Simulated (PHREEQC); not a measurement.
PHREEQC input (ion-association model, wateq4f.dat):

```
SOLUTION 1
  temp 20
  units mol/kgw
  pH 7 charge
  S(6) 0.1918
  Mn(2) 0.19
  Cl 0.12
  K 0.12
END
```

Output (species under 1e-08 mol/kgw left out):

```
Initial solution 1.

-----------------------------Solution composition------------------------------

	Elements           Molality       Moles

	Cl                1.200e-01   1.200e-01
	K                 1.200e-01   1.200e-01
	Mn(2)             1.900e-01   1.900e-01
	S(6)              1.918e-01   1.918e-01

----------------------------Description of solution----------------------------

                                       pH  =   3.046      Charge balance
                                       pe  =   4.000
                        Activity of water  =   0.991
                 Ionic strength (mol/kgw)  =   5.314e-01
                       Mass of water (kg)  =   1.000e+00
                 Total alkalinity (eq/kg)  =  -3.600e-03
                       Temperature (°C)  =  20.00
                  Electrical balance (eq)  =   1.554e-10
 Percent error, 100*(Cat-|An|)/(Cat+|An|)  =   0.00
                               Iterations  =  15
                                  Total H  = 1.110160e+02
                                  Total O  = 5.627342e+01

----------------------------Distribution of species----------------------------

                                               Log       Log       Log    mole V
   Species          Molality    Activity  Molality  Activity     Gamma  cm³/mol

   H+              1.177e-03   8.992e-04    -2.929    -3.046    -0.117      0.00
   H2O             5.551e+01   9.911e-01     1.744    -0.004     0.000     18.05
Cl            1.200e-01
   Cl-             1.088e-01   6.980e-02    -0.963    -1.156    -0.193     (0)
   MnCl+           1.077e-02   7.313e-03    -1.968    -2.136    -0.168     (0)
   MnCl2           1.972e-04   2.228e-04    -3.705    -3.652     0.053     (0)
   MnCl3-          6.308e-06   4.284e-06    -5.200    -5.368    -0.168     (0)
K             1.200e-01
   K+              1.069e-01   6.858e-02    -0.971    -1.164    -0.193     (0)
   KSO4-           1.309e-02   9.032e-03    -1.883    -2.044    -0.161     (0)
Mn(2)         1.900e-01
   Mn+2            1.038e-01   2.572e-02    -0.984    -1.590    -0.606     (0)
   MnSO4           7.521e-02   8.500e-02    -1.124    -1.071     0.053     (0)
   MnCl+           1.077e-02   7.313e-03    -1.968    -2.136    -0.168     (0)
   MnCl2           1.972e-04   2.228e-04    -3.705    -3.652     0.053     (0)
   MnCl3-          6.308e-06   4.284e-06    -5.200    -5.368    -0.168     (0)
S(6)          1.918e-01
   SO4-2           1.011e-01   2.048e-02    -0.995    -1.689    -0.693     (0)
   MnSO4           7.521e-02   8.500e-02    -1.124    -1.071     0.053     (0)
   KSO4-           1.309e-02   9.032e-03    -1.883    -2.044    -0.161     (0)
   HSO4-           2.423e-03   1.609e-03    -2.616    -2.793    -0.178     (0)

------------------------------Saturation indices-------------------------------

  Phase               SI** log IAP   log K(293 K,   1 atm)

  Birnessite      -25.01     18.59   43.60  MnO2
  H2(g)           -14.09    -17.22   -3.13  H2
  H2O(g)           -1.65     -0.00    1.64  H2O
  Hausmannite     -34.70     27.58   62.29  Mn3O4
  Manganite       -13.80     11.54   25.34  MnOOH
  MnCl2:4H2O       -6.41     -3.92    2.49  MnCl2:4H2O
  MnSO4            -6.14     -3.28    2.86  MnSO4
  Nsutite         -23.98     18.59   42.56  MnO2
  O2(g)           -56.73    -59.59   -2.85  O2
  Pyrochroite     -10.71      4.49   15.20  Mn(OH)2
  Pyrolusite      -23.61     18.59   42.19  MnO2

**For a gas, SI = log10(fugacity). Fugacity = pressure * phi / 1 atm.
  For ideal gases, phi = 1.
```

No solid was allowed to form. Species that the database lacks are ignored. Rows of some solids may be left out of the saturation table. The pe isn't typed and stays at its default of 4, so the indices of metals, sulfur and redox gases mean little.
